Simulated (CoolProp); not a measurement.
Vapour-liquid equilibrium of R125 (1) + CF3OCH3 (HFE-143m) (2) at 13 bar; x and y are mole fractions of (1).

Computed with CoolProp (multi-fluid Helmholtz-energy mixture model, Lemmon 2005 and Akasaka 2012; pair parameters Bell 2016).

```json
[
 {"x": "0.05", "bubble temperature (°C)": "54.0", "y at the bubble point": "0.081", "dew temperature at overall composition x (°C)": "54.8", "liquid density (mol/L)": "9.784"},
 {"x": "0.125", "bubble temperature (°C)": "51.1", "y at the bubble point": "0.195", "dew temperature at overall composition x (°C)": "52.9", "liquid density (mol/L)": "9.834"},
 {"x": "0.2", "bubble temperature (°C)": "48.2", "y at the bubble point": "0.301", "dew temperature at overall composition x (°C)": "50.9", "liquid density (mol/L)": "9.879"},
 {"x": "0.275", "bubble temperature (°C)": "45.3", "y at the bubble point": "0.399", "dew temperature at overall composition x (°C)": "48.9", "liquid density (mol/L)": "9.920"},
 {"x": "0.35", "bubble temperature (°C)": "42.6", "y at the bubble point": "0.488", "dew temperature at overall composition x (°C)": "46.8", "liquid density (mol/L)": "9.955"},
 {"x": "0.425", "bubble temperature (°C)": "39.9", "y at the bubble point": "0.570", "dew temperature at overall composition x (°C)": "44.5", "liquid density (mol/L)": "9.984"},
 {"x": "0.5", "bubble temperature (°C)": "37.4", "y at the bubble point": "0.645", "dew temperature at overall composition x (°C)": "42.2", "liquid density (mol/L)": "10.01"},
 {"x": "0.575", "bubble temperature (°C)": "34.9", "y at the bubble point": "0.713", "dew temperature at overall composition x (°C)": "39.8", "liquid density (mol/L)": "10.03"},
 {"x": "0.65", "bubble temperature (°C)": "32.6", "y at the bubble point": "0.775", "dew temperature at overall composition x (°C)": "37.2", "liquid density (mol/L)": "10.04"},
 {"x": "0.725", "bubble temperature (°C)": "30.3", "y at the bubble point": "0.831", "dew temperature at overall composition x (°C)": "34.5", "liquid density (mol/L)": "10.04"},
 {"x": "0.8", "bubble temperature (°C)": "28.2", "y at the bubble point": "0.882", "dew temperature at overall composition x (°C)": "31.6", "liquid density (mol/L)": "10.04"},
 {"x": "0.875", "bubble temperature (°C)": "26.1", "y at the bubble point": "0.930", "dew temperature at overall composition x (°C)": "28.5", "liquid density (mol/L)": "10.04"},
 {"x": "0.95", "bubble temperature (°C)": "24.1", "y at the bubble point": "0.973", "dew temperature at overall composition x (°C)": "25.2", "liquid density (mol/L)": "10.03"}
]
```

No azeotrope shows between x = 0.05 and 0.95.

The pair parameters rest on a limited set of measurements; away from them the model extrapolates.
